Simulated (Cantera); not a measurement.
## Thermodynamics of titanium nitride, carbide and oxide coatings, feed Ti(OiPr)4 + NH3 + H2 + N2

Charge: 1 mol Ti(OiPr)4, 32 mol NH3, 450 mol H2, 1.4 mol N2, held at 24000 Pa.

Method: chemical equilibrium by Gibbs-energy minimisation in Cantera with the NASA 1993 tables (ideal gas, pure condensed phases). Candidate condensed phases: C, C6H6, C7H8, C8H18, H2O, Ti, TiC, TiN, TiO, TiO2, Ti2O3, Ti3O5, Ti4O7; 139 gas species. The feed counts by its element totals alone. TiN, TiC: taken at fixed stoichiometry. Condensed phases not in the tables: solid solutions among these carbides, nitrides and lower oxides. Rates play no part.

| T (K) | log p H2 | log p N2 | log p H | log p CO | log p HCN | log p C2H2 (acetylene) | log p CH4 | n C(graphite) | n TiN(s) | n TiC(s) |
|---|---|---|---|---|---|---|---|---|---|---|
| 1450 | -0.64 | -2.12 | -5.34 | -2.74 | -4.51 | -5.95 | -3.76 | 7.54 | 1.00 | 0 |
| 1550 | -0.64 | -2.11 | -4.82 | -2.74 | -4.20 | -5.43 | -3.97 | 6.60 | 0 | 1.00 |
| 1650 | -0.64 | -2.11 | -4.36 | -2.74 | -3.93 | -4.98 | -4.15 | 6.53 | 0 | 1.00 |
| 1750 | -0.64 | -2.11 | -3.95 | -2.74 | -3.70 | -4.58 | -4.32 | 6.31 | 0 | 1.00 |
| 1850 | -0.64 | -2.12 | -3.59 | -2.74 | -3.49 | -4.22 | -4.46 | 5.90 | 0 | 1.00 |
| 1950 | -0.64 | -2.12 | -3.26 | -2.75 | -3.30 | -3.90 | -4.59 | 5.21 | 0 | 1.000 |
| 2050 | -0.64 | -2.13 | -2.96 | -2.75 | -3.13 | -3.61 | -4.71 | 4.13 | 0 | 1.000 |
| 2150 | -0.64 | -2.14 | -2.70 | -2.75 | -2.98 | -3.36 | -4.82 | 2.51 | 0 | 1.000 |
log p: log10 of the partial pressure in bar; n: condensed amount in mol.

At 1450 K the condensed part is C(graphite) + TiN(s). From 1550 K to 2150 K the condensed part is C(graphite) + TiC(s).
